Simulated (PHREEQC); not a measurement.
Part of a PHREEQC output (ion-association model, phreeqc.dat) (species under 1e-09 mol/kgw left out):

```
Initial solution 1.

-----------------------------Solution composition------------------------------

	Elements           Molality       Moles

	Cl                2.050e-02   2.050e-02
	Cu(2)             1.200e-01   1.200e-01
	N(5)              2.400e-01   2.400e-01
	Na                1.900e-02   1.900e-02

----------------------------Description of solution----------------------------

                                       pH  =   2.940      Charge balance
                                       pe  =   4.000
    Specific Conductance (µS/cm,  62°C)  = 41117
                        Density (g/cm³)  =   1.00046
                               Volume (L)  =   1.02321
                        Activity of water  =   0.993
                 Ionic strength (mol/kgw)  =   3.690e-01
                       Mass of water (kg)  =   1.000e+00
                 Total alkalinity (eq/kg)  =  -1.500e-03
                       Temperature (°C)  =  62.00
                  Electrical balance (eq)  =   1.105e-13
 Percent error, 100*(Cat-|An|)/(Cat+|An|)  =   0.00
                               Iterations  =   7
                                  Total H  = 1.110139e+02
                                  Total O  = 5.622622e+01

----------------------------Distribution of species----------------------------

                                               Log       Log       Log    mole V
   Species          Molality    Activity  Molality  Activity     Gamma  cm³/mol

   H+              1.506e-03   1.148e-03    -2.822    -2.940    -0.118      0.00
   H2O             5.551e+01   9.933e-01     1.744    -0.003     0.000     18.34
Cl            2.050e-02
   Cl-             1.476e-02   9.631e-03    -1.831    -2.016    -0.185     18.73
   CuCl+           5.692e-03   3.729e-03    -2.245    -2.428    -0.184     -4.44
   CuCl2           2.529e-05   2.753e-05    -4.597    -4.560     0.037     59.03
   CuCl3-          2.573e-09   1.686e-09    -8.590    -8.773    -0.184     (0)
Cu(2)         1.200e-01
   Cu+2            1.143e-01   2.870e-02    -0.942    -1.542    -0.600    -26.05
   CuCl+           5.692e-03   3.729e-03    -2.245    -2.428    -0.184     -4.44
   CuCl2           2.529e-05   2.753e-05    -4.597    -4.560     0.037     59.03
   Cu2(OH)2+2      2.730e-06   7.082e-07    -5.564    -6.150    -0.586     (0)
   CuOH+           3.789e-07   2.483e-07    -6.421    -6.605    -0.184     (0)
   CuCl3-          2.573e-09   1.686e-09    -8.590    -8.773    -0.184     (0)
N(5)          2.400e-01
   NO3-            2.400e-01   1.491e-01    -0.620    -0.827    -0.207     32.28
Na            1.900e-02
   Na+             1.900e-02   1.340e-02    -1.721    -1.873    -0.152      0.41

------------------------------Saturation indices-------------------------------

  Phase               SI** log IAP   log K(335 K,   1 atm)

  H2(g)           -14.03    -17.17   -3.14  H2
  H2O(g)           -0.67     -0.00    0.67  H2O
  Halite           -5.49     -3.89    1.60  NaCl
  O2(g)           -44.35    -47.42   -3.07  O2

**For a gas, SI = log10(fugacity). Fugacity = pressure * phi / 1 atm.
  For ideal gases, phi = 1.
```

Task: What share of the Cu does its main species hold, and what mean charge does dissolved Cu carry?

Result: Cu+2 holds 95 % of the Cu; over all its species the charge per Cu is 1.95.

This is a speciation only: nothing precipitates in the calculation. At this temperature some constants are extrapolated from 25 °C, and those without enthalpy data are left unchanged. Rows of some solids may be left out of the saturation table. The pe isn't typed and stays at its default of 4, so the indices of metals, sulfur and redox gases mean little. Solids whose constants lack an enthalpy keep their 25 °C log K in the table.
